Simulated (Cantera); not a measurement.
Thermal oxidation and active oxidation of silicon: Si + N₂O + H₂

Feed: 1 mol Si, a varied amount of N₂O, 270 mol H₂, held at 0.100 bar.

Method: chemical equilibrium by Gibbs-energy minimisation in Cantera with the NASA 1993 tables (ideal gas, pure condensed phases). Candidate condensed phases: H₂O, Si, SiO₂, Si₂N₂O, Si₃N₄; 35 gas species. Mutual solubility and eutectic melting of coexisting phases are not modelled. The tables hold silica as quartz up to 1696 K and as liquid above; real silica turns to tridymite and cristobalite and melts near 1996 K. Kinetics and transport are ignored.

**Question.** Map the stable condensed phases over T = 1050, 1100, 1150, 1200, 1250, 1300, 1350, 1400, 1450, 1500, 1550, 1600, 1650, 1700 K and n(N₂O) in mol = 0.17, 0.23, 0.31, 0.41, 0.55, 0.73, 0.98, 1.3, 1.7.

**Answer.** 
```
T in K \ n(N₂O) in mol
         0.17 0.23 0.31 0.41 0.55 0.73 0.98  1.3  1.7
   1700     A    A    A    A    A    A    B    C    C
   1650     A    A    A    D    D    B    B    C    C
   1600     D    D    D    D    D    B    B    C    C
   1550     D    D    D    D    B    E    E    E    E
   1500     D    D    D    D    B    E    E    E    E
   1450     D    D    D    D    E    E    E    E    E
   1400     D    D    D    D    E    E    E    E    E
   1350     D    D    D    D    E    E    E    E    E
   1300     D    D    D    D    E    E    E    E    E
   1250     D    D    D    D    E    E    E    E    E
   1200     D    D    D    D    E    E    E    E    E
   1150     D    D    D    D    E    E    E    E    E
   1100     D    D    D    D    E    E    E    E    E
   1050     D    D    D    D    E    E    E    E    E
```
A: Si; B: Si₂N₂O; C: SiO₂; D: Si + Si₂N₂O; E: SiO₂ + Si₂N₂O.
